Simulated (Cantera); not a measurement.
Cantera run:

```python
import numpy as np
import cantera as ct

gas_names = """
    C CCL CCLF3 CCL2 CCL2F2 CCL3 CCL3F CCL4 CF CF2 CF3 CF4 CH CHCL CHCLF2 CHCL2F CHCL3 CHF3 CH2 CH2CLF
    CH2CL2 CH2F2 CH3 CH3CL CH3F CH4 C2 C2CL2 C2CL4 C2CL6 C2F2 C2F4 C2H C2HCL C2HF C2H2,acetylene
    C2H2,vinylidene C2H3,vinyl C2H4 C2H5 C2H6 C3 C3H3,propargyl C3H4,allene C3H4,propyne C3H4,cyclo-
    C3H5,allyl C3H6,propylene C3H6,cyclo- C3H7,n-propyl C3H7,i-propyl C3H8 C4 C4H2 C4H4,1,3-cyclo-
    C4H6,butadiene C4H6,2-butyne C4H6,cyclo- C4H8,1-butene C4H8,cis2-buten C4H8,tr2-butene
    C4H8,isobutene C4H8,cyclo- C4H9,n-butyl C4H9,i-butyl C4H9,s-butyl C4H9,t-butyl C4H10,isobutane
    C4H10,n-butane C5 C5H6,1,3cyclo- C5H8,cyclo- C5H10,1-pentene C5H10,cyclo- C5H11,pentyl
    C5H11,t-pentyl C5H12,n-pentane C5H12,i-pentane CH3C(CH3)2CH3 C6H2 C6H5,phenyl C6H6 C6H10,cyclo-
    C6H12,1-hexene C6H12,cyclo- C6H13,n-hexyl C7H7,benzyl C7H8 C7H14,1-heptene C7H15,n-heptyl
    C7H16,n-heptane C8H8,styrene C8H10,ethylbenz C8H16,1-octene C8H17,n-octyl C8H18,isooctane
    C8H18,n-octane C9H19,n-nonyl C10H8,naphthale C10H21,n-decyl C12H9,o-bipheny C12H10,bipheny CL CLF
    CLF3 CL2 F F2 H HCL HF H2 H2F2 H3F3 H4F4 H5F5 H6F6 H7F7
""".split()
cond_names = """
    C(gr) C6H6(L) C7H8(L) C8H18(L),n-octa
""".split()


def load(file, names, dense=False):
    # The tables refer to 1 bar. Condensed volumes are neglected.
    table = {s.name: s for s in ct.Species.list_from_file(file)}
    out = []
    for n in names:
        d = dict(table[n].input_data)
        d["thermo"] = dict(d["thermo"], **{"reference-pressure": 1e5})
        if dense:
            d["equation-of-state"] = {"model": "constant-volume", "density": "1e6 g/cm^3"}
        out.append(ct.Species.from_dict(d))
    return out


gas = ct.Solution(thermo="ideal-gas", species=load("nasa_gas.yaml", gas_names))
cond = {s.name: ct.Solution(thermo="fixed-stoichiometry", species=[s], name=s.name)
        for s in load("nasa_condensed.yaml", cond_names, dense=True)}
atoms = {
    'CHF3': {'C': 1, 'H': 1, 'F': 3},
    'HCl': {'H': 1, 'CL': 1},
    'H2': {'H': 2},
}
top_T = {'C(gr)': 4500}  # K; cautious upper limits of use, not melting points


def equilibrate(T, P, feed):
    n = {}
    for name, mol in feed.items():
        for a, k in atoms[name].items():
            n[a] = n.get(a, 0.0) + k * mol
    gas.TPX = T, P, n
    mass = sum(n.values()) * gas.mean_molecular_weight
    gas.equilibrate("TP")
    valid = [c for c in cond.values() if c.min_temp <= T <= top_T.get(c.name, c.max_temp)]
    mix = ct.Mixture([(gas, mass / gas.mean_molecular_weight)] + [(c, 0.0) for c in valid])
    mix.T, mix.P = T, P
    mix.equilibrate("TP", solver="vcs", rtol=1e-11, max_steps=5000)
    return mix


results = []
T = 2648  # K
P = 13332.2  # Pa
for m in [0.034, 0.052, 0.078, 0.12, 0.18, 0.27, 0.4, 0.6, 0.91, 1.4]:
    feed = {'CHF3': 1, 'HCl': m, 'H2': 3.4}  # mol
    mix = equilibrate(T, P, feed)
    results.append((T, P, feed, dict(zip(mix.species_names, mix.species_moles))))
    x = sorted(zip(gas.X, gas.species_names), reverse=True)
    print(f"T = {T:g} K  P = {P:g} Pa  n(HCl) = {m:g} mol  gas = {mix.phase_moles(0):.4g} mol")
    print("   x: " + "  ".join(f"{s} {v:.3e}" for v, s in x if v > 1e-06))
    print("   condensed (mol): " + ("  ".join(f"{mix.phase(i).name} {mix.phase_moles(i):.4g}"
          for i in range(1, mix.n_phases) if mix.phase_moles(i) > 1e-12) or "none"))
```

Output:

```
T = 2648 K  P = 13332.2 Pa  n(HCl) = 0.034 mol  gas = 5.659 mol
   x: HF 5.297e-01  H2 3.780e-01  H 7.830e-02  C2H2,acetylene 7.362e-03  HCL 5.247e-03  CL 7.589e-04  F 3.300e-04  C2H 1.472e-04  C4H2 5.950e-05  C3 3.265e-05  CF 1.653e-05  C2H2,vinylidene 9.195e-06  C 8.514e-06  CH3 8.213e-06  CH2 3.672e-06  C2 3.094e-06  C2HF 2.716e-06  CH4 2.284e-06  CH 1.658e-06  C2HCL 1.469e-06
   condensed (mol): C(gr) 0.9126
T = 2648 K  P = 13332.2 Pa  n(HCl) = 0.052 mol  gas = 5.679 mol
   x: HF 5.279e-01  H2 3.768e-01  H 7.818e-02  HCL 7.996e-03  C2H2,acetylene 7.339e-03  CL 1.158e-03  F 3.294e-04  C2H 1.469e-04  C4H2 5.932e-05  C3 3.265e-05  CF 1.650e-05  C2H2,vinylidene 9.167e-06  C 8.514e-06  CH3 8.175e-06  CH2 3.661e-06  C2 3.094e-06  C2HF 2.706e-06  CH4 2.270e-06  C2HCL 2.239e-06  CH 1.655e-06
   condensed (mol): C(gr) 0.9126
T = 2648 K  P = 13332.2 Pa  n(HCl) = 0.078 mol  gas = 5.707 mol
   x: HF 5.253e-01  H2 3.751e-01  H 7.800e-02  HCL 1.193e-02  C2H2,acetylene 7.306e-03  CL 1.732e-03  F 3.285e-04  C2H 1.466e-04  C4H2 5.905e-05  C3 3.265e-05  CF 1.646e-05  C2H2,vinylidene 9.126e-06  C 8.514e-06  CH3 8.120e-06  CH2 3.644e-06  C2HCL 3.341e-06  C2 3.094e-06  C2HF 2.693e-06  CH4 2.249e-06  CH 1.651e-06
   condensed (mol): C(gr) 0.9125
T = 2648 K  P = 13332.2 Pa  n(HCl) = 0.12 mol  gas = 5.753 mol
   x: HF 5.211e-01  H2 3.724e-01  H 7.772e-02  HCL 1.820e-02  C2H2,acetylene 7.254e-03  CL 2.652e-03  F 3.270e-04  C2H 1.461e-04  C4H2 5.863e-05  C3 3.265e-05  CF 1.639e-05  C2H2,vinylidene 9.060e-06  C 8.514e-06  CH3 8.033e-06  C2HCL 5.096e-06  CH2 3.618e-06  C2 3.094e-06  C2HF 2.672e-06  CH4 2.217e-06  CH 1.645e-06
   condensed (mol): C(gr) 0.9124
T = 2648 K  P = 13332.2 Pa  n(HCl) = 0.18 mol  gas = 5.818 mol
   x: HF 5.153e-01  H2 3.686e-01  H 7.733e-02  HCL 2.698e-02  C2H2,acetylene 7.181e-03  CL 3.951e-03  F 3.250e-04  C2H 1.453e-04  C4H2 5.804e-05  C3 3.265e-05  CF 1.628e-05  C2H2,vinylidene 8.969e-06  C 8.514e-06  CH3 7.912e-06  C2HCL 7.554e-06  CH2 3.582e-06  C2 3.094e-06  C2HF 2.642e-06  CH4 2.173e-06  CH 1.637e-06
   condensed (mol): C(gr) 0.9123
T = 2648 K  P = 13332.2 Pa  n(HCl) = 0.27 mol  gas = 5.916 mol
   x: HF 5.068e-01  H2 3.632e-01  H 7.675e-02  HCL 3.976e-02  C2H2,acetylene 7.074e-03  CL 5.866e-03  F 3.220e-04  C2H 1.442e-04  C4H2 5.717e-05  C3 3.265e-05  CF 1.613e-05  C2HCL 1.113e-05  C2H2,vinylidene 8.836e-06  C 8.514e-06  CH3 7.736e-06  CH2 3.528e-06  C2 3.094e-06  C2HF 2.598e-06  CH4 2.109e-06  CH 1.625e-06
   condensed (mol): C(gr) 0.9121
T = 2648 K  P = 13332.2 Pa  n(HCl) = 0.4 mol  gas = 6.058 mol
   x: HF 4.949e-01  H2 3.556e-01  H 7.595e-02  HCL 5.745e-02  CL 8.566e-03  C2H2,acetylene 6.927e-03  F 3.178e-04  C2H 1.427e-04  C4H2 5.598e-05  C3 3.265e-05  C2HCL 1.609e-05  CF 1.592e-05  C2H2,vinylidene 8.651e-06  C 8.514e-06  CH3 7.495e-06  CH2 3.455e-06  C2 3.094e-06  C2HF 2.537e-06  CH4 2.022e-06  CH 1.608e-06
   condensed (mol): C(gr) 0.9118
T = 2648 K  P = 13332.2 Pa  n(HCl) = 0.6 mol  gas = 6.276 mol
   x: HF 4.777e-01  H2 3.446e-01  HCL 8.301e-02  H 7.477e-02  CL 1.257e-02  C2H2,acetylene 6.713e-03  F 3.116e-04  C2H 1.405e-04  C4H2 5.425e-05  C3 3.265e-05  C2HCL 2.324e-05  CF 1.561e-05  C 8.514e-06  C2H2,vinylidene 8.385e-06  CH3 7.151e-06  CH2 3.348e-06  C2 3.094e-06  C2HF 2.449e-06  CH4 1.899e-06  CH 1.583e-06
   condensed (mol): C(gr) 0.9113
T = 2648 K  P = 13332.2 Pa  n(HCl) = 0.91 mol  gas = 6.614 mol
   x: HF 4.532e-01  H2 3.291e-01  HCL 1.191e-01  H 7.307e-02  CL 1.846e-02  C2H2,acetylene 6.411e-03  F 3.025e-04  C2H 1.373e-04  C4H2 5.182e-05  C2HCL 3.334e-05  C3 3.265e-05  CF 1.516e-05  C 8.514e-06  C2H2,vinylidene 8.008e-06  CH3 6.674e-06  CH2 3.198e-06  C2 3.094e-06  C2HF 2.323e-06  CL2 1.947e-06  CH4 1.732e-06  CH 1.547e-06
   condensed (mol): C(gr) 0.9104
T = 2648 K  P = 13332.2 Pa  n(HCl) = 1.4 mol  gas = 7.151 mol
   x: HF 4.192e-01  H2 3.078e-01  HCL 1.687e-01  H 7.066e-02  CL 2.703e-02  C2H2,acetylene 5.996e-03  F 2.893e-04  C2H 1.328e-04  C4H2 4.846e-05  C2HCL 4.723e-05  C3 3.265e-05  CF 1.450e-05  C 8.514e-06  C2H2,vinylidene 7.489e-06  CH3 6.037e-06  CL2 4.177e-06  C2 3.094e-06  CH2 2.991e-06  C2HF 2.149e-06  CH4 1.515e-06  CH 1.496e-06
   condensed (mol): C(gr) 0.9091
```

Equilibrium computed with Cantera from the NASA thermochemical tables; the gas is ideal and each condensed phase is pure.
